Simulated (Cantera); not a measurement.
A perfectly stirred reactor is fed with 5.13 % C2H4, 20.0 % O2, 74.9 % N2, equivalence ratio 0.77, at 9.87 atm; it is adiabatic with a 425 K inlet, and is followed from long to short residence time, starting on the burning branch (τ in s: 0.044, 0.013, 0.0041, 0.0013, 0.00038, 0.00012, 3.6e-05, 1.1e-05, 3.3e-06).

Computed with Cantera and GRI-Mech 3.0 (53 species, 325 reactions). GRI-Mech 3.0 was tuned for natural gas; its chemistry of ethylene as a main component is partial and can be far from experiment.

x: mole fraction; the columns are a selection and need not sum to one.

```json
[
 {"τ (s)": "0.044", "T (K)": "2225", "x C2H4": "7.17e-7", "x O2": "0.0451", "x C2H": "…", "x H2O": "0.101", "x CH3": "6.08e-8", "x H2O2": "2.50e-7"},
 {"τ (s)": "0.013", "T (K)": "2225", "x C2H4": "2.28e-6", "x O2": "0.0457", "x C2H": "…", "x H2O": "0.101", "x CH3": "1.98e-7", "x H2O2": "2.61e-7"},
 {"τ (s)": "0.0041", "T (K)": "2220", "x C2H4": "6.42e-6", "x O2": "0.0462", "x C2H": "…", "x H2O": "0.101", "x CH3": "5.78e-7", "x H2O2": "2.83e-7"},
 {"τ (s)": "0.0013", "T (K)": "2206", "x C2H4": "1.61e-5", "x O2": "0.0469", "x C2H": "…", "x H2O": "0.100", "x CH3": "1.55e-6", "x H2O2": "3.41e-7"},
 {"τ (s)": "0.00038", "T (K)": "2174", "x C2H4": "3.85e-5", "x O2": "0.0483", "x C2H": "…", "x H2O": "0.0989", "x CH3": "4.13e-6", "x H2O2": "4.76e-7"},
 {"τ (s)": "0.00012", "T (K)": "2119", "x C2H4": "8.52e-5", "x O2": "0.0510", "x C2H": "…", "x H2O": "0.0970", "x CH3": "1.00e-5", "x H2O2": "7.07e-7"},
 {"τ (s)": "3.6e-5", "T (K)": "2021", "x C2H4": "0.000215", "x O2": "0.0563", "x C2H": "…", "x H2O": "0.0942", "x CH3": "2.67e-5", "x H2O2": "1.12e-6"},
 {"τ (s)": "1.1e-5", "T (K)": "1827", "x C2H4": "0.000889", "x O2": "0.0704", "x C2H": "…", "x H2O": "0.0898", "x CH3": "9.91e-5", "x H2O2": "2.17e-6"},
 {"τ (s)": "3.3e-6", "T (K)": "425", "x C2H4": "0.0513", "x O2": "0.200", "x C2H": "<1e-12", "x H2O": "<1e-12", "x CH3": "<1e-12", "x H2O2": "<1e-12"}
]
```

Q: Complete the blanks.

A: 
- 0.044, x C2H: 3.54e-9
- 0.013, x C2H: 1.12e-8
- 0.0041, x C2H: 3.11e-8
- 0.0013, x C2H: 7.45e-8
- 0.00038, x C2H: 1.61e-7
- 0.00012, x C2H: 2.95e-7
- 3.6e-5, x C2H: 4.90e-7
- 1.1e-5, x C2H: 6.25e-7
